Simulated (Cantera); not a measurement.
Predominance diagram of Sr at 727 °C against the partial pressures of O₂ and F₂ (log10, bar). Source: NASA polynomial tables (part measured, part estimated), evaluated in Cantera. Candidates: Sr(s), SrF₂(s), SrO(s). Only these pure phases compete in this equilibrium. Not in the tables: the peroxide, oxide halides.

```
log p(F₂) \ log p(O₂)
        columns: -19, -18.2, -17.3, -16.5, -15.7, -14.9, -14, -13.2, -12.4, -11.6, -10.7, -9.9, -9.1, -8.3, -7.4, -6.6, -5.8, -5, -4.1, -3.3, -2.5, -1.7, -0.8, 0
      1  A A A A A A A A A A A A A A A A A A A A A A A A
   -2.7  A A A A A A A A A A A A A A A A A A A A A A A A
   -6.4  A A A A A A A A A A A A A A A A A A A A A A A A
  -10.1  A A A A A A A A A A A A A A A A A A A A A A A A
  -13.8  A A A A A A A A A A A A A A A A A A A A A A A A
  -17.5  A A A A A A A A A A A A A A A A A A A A A A A A
  -21.2  A A A A A A A A A A A A A A A A A A A A A A A A
  -24.9  A A A A A A A A A A A A A A A A A A A A A A A A
  -28.6  A A A A A A A A A A A A A A A A A A A A A A A A
  -32.3  A A A A A A A A A A A A A A A A B B B B B B B B
    -36  A A A A A A A B B B B B B B B B B B B B B B B B
```

A: SrF₂(s); B: SrO(s).
